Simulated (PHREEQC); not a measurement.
Part of a PHREEQC output (ion-association model, wateq4f.dat) (species under 1e-09 mol/kgw left out):

```
Initial solution 1.

-----------------------------Solution composition------------------------------

	Elements           Molality       Moles

	Cl                2.900e-04   2.900e-04
	Li                2.900e-04   2.900e-04
	S(6)              2.300e-03   2.300e-03

----------------------------Description of solution----------------------------

                                       pH  =   2.421      Charge balance
                                       pe  =   4.000
                        Activity of water  =   1.000
                 Ionic strength (mol/kgw)  =   6.157e-03
                       Mass of water (kg)  =   1.000e+00
                 Total alkalinity (eq/kg)  =  -4.600e-03
                       Temperature (°C)  =  25.00
                  Electrical balance (eq)  =   1.257e-12
 Percent error, 100*(Cat-|An|)/(Cat+|An|)  =   0.00
                               Iterations  =   8
                                  Total H  = 1.110170e+02
                                  Total O  = 5.551542e+01

----------------------------Distribution of species----------------------------

                                               Log       Log       Log    mole V
   Species          Molality    Activity  Molality  Activity     Gamma  cm³/mol

   H+              4.085e-03   3.791e-03    -2.389    -2.421    -0.032      0.00
   H2O             5.551e+01   9.999e-01     1.744    -0.000     0.000     18.07
Cl            2.900e-04
   Cl-             2.900e-04   2.666e-04    -3.538    -3.574    -0.037     (0)
Li            2.900e-04
   Li+             2.884e-04   2.663e-04    -3.540    -3.575    -0.035     (0)
   LiSO4-          1.622e-06   1.495e-06    -5.790    -5.825    -0.035     (0)
S(6)          2.300e-03
   SO4-2           1.784e-03   1.286e-03    -2.749    -2.891    -0.142     (0)
   HSO4-           5.148e-04   4.740e-04    -3.288    -3.324    -0.036     (0)
   LiSO4-          1.622e-06   1.495e-06    -5.790    -5.825    -0.035     (0)

------------------------------Saturation indices-------------------------------

  Phase               SI** log IAP   log K(298 K,   1 atm)

  H2(g)           -12.84    -15.99   -3.15  H2
  H2O(g)           -1.51     -0.00    1.51  H2O
  O2(g)           -57.50    -60.40   -2.89  O2

**For a gas, SI = log10(fugacity). Fugacity = pressure * phi / 1 atm.
  For ideal gases, phi = 1.
```

Q: What share of the S does its main species hold, and what mean charge does dissolved S carry?

A: SO4-2 holds 78 % of the S; over all its species the charge per S is -1.78.

This is a speciation only: nothing precipitates in the calculation. Species that the database lacks are ignored. Rows of some solids may be left out of the saturation table. The pe isn't typed and stays at its default of 4, so the indices of metals, sulfur and redox gases mean little.
